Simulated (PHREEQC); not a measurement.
Predominance of Ca at 25 °C: total Ca 3e-05 mol/kgw, Cl 0.0031, in an inert sodium salt; pH is set by adding NaOH or an inert acid, and the ionic strength runs from 0.11 to 0.43 mol/kgw over the map. No CO2 enters from the air. The second axis is log10 of total P in mol/kgw; Ca is present as Ca, under 0.21 atm of O2. Only these solids could form: Portlandite, Hydroxyapatite.  Each point names the form that holds most of the Ca.

The numbers come from PHREEQC with the ion-association model, wateq4f.dat.

```
log total P | pH from 1 to 9 in steps of 0.5
  -1.2 | aaaaaaaaaaaaccbbb
  -1.7 | aaaaaaaaaaaaaabbb
  -2.2 | aaaaaaaaaaaaaabbb
  -2.7 | aaaaaaaaaaaaaaabb
  -3.2 | aaaaaaaaaaaaaaabb
  -3.7 | aaaaaaaaaaaaaaaab
  -4.2 | aaaaaaaaaaaaaaaaa
  -4.7 | aaaaaaaaaaaaaaaaa
  -5.2 | aaaaaaaaaaaaaaaaa
  -5.7 | aaaaaaaaaaaaaaaaa
  -6.2 | aaaaaaaaaaaaaaaaa
  -6.7 | aaaaaaaaaaaaaaaaa
  -7.2 | aaaaaaaaaaaaaaaaa
```

Key: a = Ca+2, b = Hydroxyapatite (solid), c = CaHPO4 (aq).

Phases and species missing from the database can't appear, and slow reactions may keep a real system off this map. H3PO4, which wateq4f.dat lacks, is added to it with the constant of phreeqc.dat.
